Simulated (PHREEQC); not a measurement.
Na2CO3 is added in steps, without added water, to 1 kg of water holding 0.022 mol/kgw NaHCO3, 0.00061 mol/kgw Na2HPO4 and 0.11 mol/kgw NaCl, at 25 °C. Oxygen is held at 0.21 atm. No CO2 enters from the air. Precipitation was switched off in this run.

Base run: PHREEQC, ion-association model, phreeqc.dat. Each further column changes one thing. The table gives H2PO4- (mol/kgw).

| Na2CO3 added (mol) | base | Davies equation for every ion | database wateq4f.dat | all activity coefficients set to 1 | metal-ligand complexes left out |
|---|---|---|---|---|---|
| 0 | 3.81e-5 | 3.87e-5 | 3.80e-5 | 5.59e-5 | 3.06e-5 |
| 0.005156 | 3.14e-6 | 3.20e-6 | 3.13e-6 | 5.06e-6 | 1.89e-6 |
| 0.01031 | 1.60e-6 | 1.63e-6 | 1.59e-6 | 2.61e-6 | [?] |
| 0.01547 | 1.07e-6 | 1.10e-6 | 1.07e-6 | 1.78e-6 | 6.27e-7 |
| 0.02063 | 8.11e-7 | 8.35e-7 | 8.10e-7 | 1.36e-6 | [?] |
| 0.02578 | 6.53e-7 | 6.75e-7 | 6.53e-7 | 1.10e-6 | [?] |
| 0.02922 | 5.79e-7 | 6.00e-7 | 5.79e-7 | [?] | 3.27e-7 |
| 0.03438 | 4.95e-7 | 5.15e-7 | 4.96e-7 | 8.51e-7 | [?] |
| 0.03953 | 4.33e-7 | 4.52e-7 | 4.34e-7 | [?] | 2.38e-7 |
| 0.04469 | 3.85e-7 | 4.04e-7 | 3.86e-7 | 6.74e-7 | 2.10e-7 |
| 0.04984 | 3.47e-7 | 3.65e-7 | 3.49e-7 | 6.12e-7 | 1.87e-7 |
| 0.055 | 3.16e-7 | 3.34e-7 | 3.18e-7 | 5.62e-7 | 1.68e-7 |

**Question.** Some entries are withheld; supply them.

**Answer.** 
- 0.01031, metal-ligand complexes left out: 9.45e-7
- 0.02063, metal-ligand complexes left out: 4.68e-7
- 0.02578, metal-ligand complexes left out: 3.72e-7
- 0.02922, all activity coefficients set to 1: 9.86e-7
- 0.03438, metal-ligand complexes left out: 2.76e-7
- 0.03953, all activity coefficients set to 1: 7.51e-7

 H3PO4, which wateq4f.dat lacks, is added to it with the constant of phreeqc.dat. phreeqc.dat and wateq4f.dat share most of their constants, so their agreement is no independent check.
